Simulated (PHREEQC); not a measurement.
Part of a PHREEQC output (ion-association model, phreeqc.dat) (species under 1e-09 mol/kgw left out):

```
Initial solution 1.

-----------------------------Solution composition------------------------------

	Elements           Molality       Moles

	Na                1.819e-01   1.819e-01
	P                 1.800e-01   1.800e-01
	S(6)              9.500e-04   9.500e-04

----------------------------Description of solution----------------------------

                                       pH  =   4.422      Charge balance
                                       pe  =   4.000
    Specific Conductance (µS/cm,  35°C)  = 14616
                        Density (g/cm³)  =   1.00964
                               Volume (L)  =   1.01197
                        Activity of water  =   0.994
                 Ionic strength (mol/kgw)  =   1.832e-01
                       Mass of water (kg)  =   1.000e+00
                 Total alkalinity (eq/kg)  =   9.063e-16
                       Temperature (°C)  =  35.00
                  Electrical balance (eq)  =  -5.956e-15
 Percent error, 100*(Cat-|An|)/(Cat+|An|)  =  -0.00
                               Iterations  =  10
                                  Total H  = 1.113724e+02
                                  Total O  = 5.623002e+01

----------------------------Distribution of species----------------------------

                                               Log       Log       Log    mole V
   Species          Molality    Activity  Molality  Activity     Gamma  cm³/mol

   H+              4.740e-05   3.784e-05    -4.324    -4.422    -0.098      0.00
   H2O             5.551e+01   9.938e-01     1.744    -0.003     0.000     18.12
Na            1.819e-01
   Na+             1.816e-01   1.359e-01    -0.741    -0.867    -0.126     -0.52
   NaSO4-          2.115e-04   1.582e-04    -3.675    -3.801    -0.126     17.07
   NaHPO4-         8.185e-05   6.123e-05    -4.087    -4.213    -0.126     48.24
P             1.800e-01
   H2PO4-          1.784e-01   1.334e-01    -0.749    -0.875    -0.126     33.61
   H3PO4           7.999e-04   8.343e-04    -3.097    -3.079     0.018     47.88
   HPO4-2          7.668e-04   2.311e-04    -3.115    -3.636    -0.521      7.95
   NaHPO4-         8.185e-05   6.123e-05    -4.087    -4.213    -0.126     48.24
S(6)          9.500e-04
   SO4-2           7.372e-04   2.185e-04    -3.132    -3.661    -0.528     17.12
   NaSO4-          2.115e-04   1.582e-04    -3.675    -3.801    -0.126     17.07
   HSO4-           1.351e-06   1.008e-06    -5.869    -5.996    -0.127     41.21

------------------------------Saturation indices-------------------------------

  Phase               SI** log IAP   log K(308 K,   1 atm)

  H2(g)           -16.92    -20.04   -3.12  H2
  H2O(g)           -1.26     -0.00    1.26  H2O
  O2(g)           -46.23    -49.19   -2.96  O2

**For a gas, SI = log10(fugacity). Fugacity = pressure * phi / 1 atm.
  For ideal gases, phi = 1.
```

Q: What share of the S does its main species hold, and what mean charge does dissolved S carry?

A: SO4-2 holds 78 % of the S; over all its species the charge per S is -1.78.

Precipitation was switched off in this run. Species that the database lacks are ignored. Rows of some solids may be left out of the saturation table. The pe isn't typed and stays at its default of 4, so the indices of metals, sulfur and redox gases mean little. Solids whose constants lack an enthalpy keep their 25 °C log K in the table.
